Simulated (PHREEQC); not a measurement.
Part of a PHREEQC output (ion-association model, phreeqc.dat) (species under 1e-09 mol/kgw left out):

```
Initial solution 1.

-----------------------------Solution composition------------------------------

	Elements           Molality       Moles

	Cl                3.400e-03   3.400e-03
	Cu(2)             4.500e-03   4.500e-03
	N(5)              6.200e-02   6.200e-02
	Pb                1.700e-03   1.700e-03

----------------------------Description of solution----------------------------

                                       pH  =   1.352      Charge balance
                                       pe  =   4.000
    Specific Conductance (µS/cm,  25°C)  = 20253
                        Density (g/cm³)  =   0.99994
                               Volume (L)  =   1.00472
                        Activity of water  =   0.998
                 Ionic strength (mol/kgw)  =   7.056e-02
                       Mass of water (kg)  =   1.000e+00
                 Total alkalinity (eq/kg)  =  -5.300e-02
                       Temperature (°C)  =  25.00
                  Electrical balance (eq)  =   8.746e-17
 Percent error, 100*(Cat-|An|)/(Cat+|An|)  =   0.00
                               Iterations  =   8
                                  Total H  = 1.110654e+02
                                  Total O  = 5.569222e+01

----------------------------Distribution of species----------------------------

                                               Log       Log       Log    mole V
   Species          Molality    Activity  Molality  Activity     Gamma  cm³/mol

   H+              5.300e-02   4.450e-02    -1.276    -1.352    -0.076      0.00
   H2O             5.551e+01   9.979e-01     1.744    -0.001     0.000     18.07
Cl            3.400e-03
   Cl-             3.318e-03   2.625e-03    -2.479    -2.581    -0.102     18.29
   PbCl+           6.436e-05   5.157e-05    -4.191    -4.288    -0.096      8.09
   CuCl+           1.759e-05   1.396e-05    -4.755    -4.855    -0.100      0.88
   PbCl2           2.111e-07   2.145e-07    -6.676    -6.668     0.007     34.97
   CuCl2           1.937e-08   1.968e-08    -7.713    -7.706     0.007     31.02
Cu(2)         4.500e-03
   Cu+2            4.482e-03   1.976e-03    -2.348    -2.704    -0.356    -26.04
   CuCl+           1.759e-05   1.396e-05    -4.755    -4.855    -0.100      0.88
   CuCl2           1.937e-08   1.968e-08    -7.713    -7.706     0.007     31.02
N(5)          6.200e-02
   NO3-            6.156e-02   4.808e-02    -1.211    -1.318    -0.107     29.72
   PbNO3+          4.380e-04   3.509e-04    -3.359    -3.455    -0.096     (0)
Pb            1.700e-03
   Pb+2            1.197e-03   4.935e-04    -2.922    -3.307    -0.385    -14.94
   PbNO3+          4.380e-04   3.509e-04    -3.359    -3.455    -0.096     (0)
   PbCl+           6.436e-05   5.157e-05    -4.191    -4.288    -0.096      8.09
   PbCl2           2.111e-07   2.145e-07    -6.676    -6.668     0.007     34.97

------------------------------Saturation indices-------------------------------

  Phase               SI** log IAP   log K(298 K,   1 atm)

  H2(g)           -10.75    -13.85   -3.10  H2
  H2O(g)           -1.50     -0.00    1.50  H2O
  O2(g)           -61.78    -64.68   -2.89  O2
  Pb(OH)2          -8.76     -0.61    8.15  Pb(OH)2

**For a gas, SI = log10(fugacity). Fugacity = pressure * phi / 1 atm.
  For ideal gases, phi = 1.
```

Problem. What share of the Cl does its main species hold, and what mean charge does dissolved Cl carry?

Solution. Cl- holds 98 % of the Cl; over all its species the charge per Cl is -0.95.

This is a speciation only: nothing precipitates in the calculation. Rows of some solids may be left out of the saturation table. The pe isn't typed and stays at its default of 4, so the indices of metals, sulfur and redox gases mean little.
